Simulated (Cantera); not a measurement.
Feed: 1 mol SiO2, a varied amount of HF, at 0.900 Torr.

These are equilibrium values from Cantera (NASA tables, ideal gas, pure condensed phases), not measurements of a reactor. Candidate condensed phases: H2O, Si, SiO2; 38 gas species. The tables' values for SiF2, SiF3 are old estimates. The tables hold silica as quartz up to 1696 K and as liquid above; real silica turns to tridymite and cristobalite and melts near 1996 K. The numbers say what is thermodynamically allowed, not how fast it happens.

**Question.** What condenses at these points (T in K, n(HF) in mol): (1073, 10); (923, 19); (1273, 8.8); (873, 22); (1073, 16)?

**Answer.** 
```
T (K)  n(HF) in mol  condensed phases  Si condensed (%)
-----  ------------  ----------------  ----------------
1073             10              SiO2              41.0
923              19          gas only               0.0
1273            8.8              SiO2              68.4
873              22          gas only               0.0
1073             16              SiO2               5.7
```
